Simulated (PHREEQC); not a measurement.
PHREEQC input (ion-association model, wateq4f.dat):

```
SOLUTION 1
  temp 85
  units mol/kgw
  pH 7 charge
  Cl 0.0058
  Ca 0.0029
  S(6) 0.00062
  Na 0.00038
  Mg 0.00043
END
```

Output:

```
Initial solution 1.

-----------------------------Solution composition------------------------------

	Elements           Molality       Moles

	Ca                2.900e-03   2.900e-03
	Cl                5.800e-03   5.800e-03
	Mg                4.300e-04   4.300e-04
	Na                3.800e-04   3.800e-04
	S(6)              6.200e-04   6.200e-04

----------------------------Description of solution----------------------------

                                       pH  =   6.231      Charge balance
                                       pe  =   4.000
                        Activity of water  =   1.000
                 Ionic strength (mol/kgw)  =   1.019e-02
                       Mass of water (kg)  =   1.000e+00
                 Total alkalinity (eq/kg)  =  -2.902e-15
                       Temperature (°C)  =  85.00
                  Electrical balance (eq)  =   3.244e-14
 Percent error, 100*(Cat-|An|)/(Cat+|An|)  =   0.00
                               Iterations  =   4
                                  Total H  = 1.110124e+02
                                  Total O  = 5.550870e+01

----------------------------Distribution of species----------------------------

                                               Log       Log       Log    mole V
   Species          Molality    Activity  Molality  Activity     Gamma  cm³/mol

   H+              6.506e-07   5.871e-07    -6.187    -6.231    -0.045      0.00
   OH-             5.811e-07   5.154e-07    -6.236    -6.288    -0.052     (0)
   H2O             5.551e+01   9.998e-01     1.744    -0.000     0.000     18.60
Ca            2.900e-03
   Ca+2            2.753e-03   1.747e-03    -2.560    -2.758    -0.198     (0)
   CaSO4           1.466e-04   1.470e-04    -3.834    -3.833     0.001     (0)
   CaHSO4+         1.688e-09   1.500e-09    -8.773    -8.824    -0.051     (0)
   CaOH+           5.519e-10   4.937e-10    -9.258    -9.307    -0.048     (0)
Cl            5.800e-03
   Cl-             5.800e-03   5.146e-03    -2.237    -2.289    -0.052     (0)
H(0)          2.961e-24
   H2              1.481e-24   1.484e-24   -23.830   -23.829     0.001     (0)
Mg            4.300e-04
   Mg+2            3.760e-04   2.404e-04    -3.425    -3.619    -0.194     (0)
   MgSO4           5.381e-05   5.394e-05    -4.269    -4.268     0.001     (0)
   MgOH+           1.509e-07   1.352e-07    -6.821    -6.869    -0.048     (0)
Na            3.800e-04
   Na+             3.793e-04   3.376e-04    -3.421    -3.472    -0.051     (0)
   NaSO4-          6.879e-07   6.142e-07    -6.162    -6.212    -0.049     (0)
O(0)          4.972e-29
   O2              2.486e-29   2.492e-29   -28.605   -28.603     0.001     (0)
S(6)          6.200e-04
   SO4-2           4.188e-04   2.644e-04    -3.378    -3.578    -0.200     (0)
   CaSO4           1.466e-04   1.470e-04    -3.834    -3.833     0.001     (0)
   MgSO4           5.381e-05   5.394e-05    -4.269    -4.268     0.001     (0)
   NaSO4-          6.879e-07   6.142e-07    -6.162    -6.212    -0.049     (0)
   HSO4-           8.026e-08   7.144e-08    -7.096    -7.146    -0.051     (0)
   CaHSO4+         1.688e-09   1.500e-09    -8.773    -8.824    -0.051     (0)

------------------------------Saturation indices-------------------------------

  Phase               SI** log IAP   log K(358 K,   1 atm)

  Brucite          -4.67      8.84   13.51  Mg(OH)2
  Epsomite         -5.40     -7.20   -1.79  MgSO4:7H2O
  Gypsum           -1.57     -6.34   -4.77  CaSO4:2H2O
  H2(g)           -20.46    -23.83   -3.37  H2
  H2O(g)           -0.22     -0.00    0.22  H2O
  Halite           -7.45     -5.76    1.69  NaCl
  Mirabilite      -11.74    -10.52    1.22  Na2SO4:10H2O
  O2(g)           -25.49    -28.60   -3.11  O2
  Portlandite      -9.29      9.70   18.99  Ca(OH)2
  Thenardite      -10.27    -10.52   -0.25  Na2SO4

**For a gas, SI = log10(fugacity). Fugacity = pressure * phi / 1 atm.
  For ideal gases, phi = 1.
```

Precipitation was switched off in this run. Species that the database lacks are ignored. Away from 25 °C the constants follow the database's enthalpies or fits; those with neither stay at their 25 °C values. Rows of some solids may be left out of the saturation table. The pe isn't typed and stays at its default of 4, so the indices of metals, sulfur and redox gases mean little. Solids whose constants lack an enthalpy keep their 25 °C log K in the table.
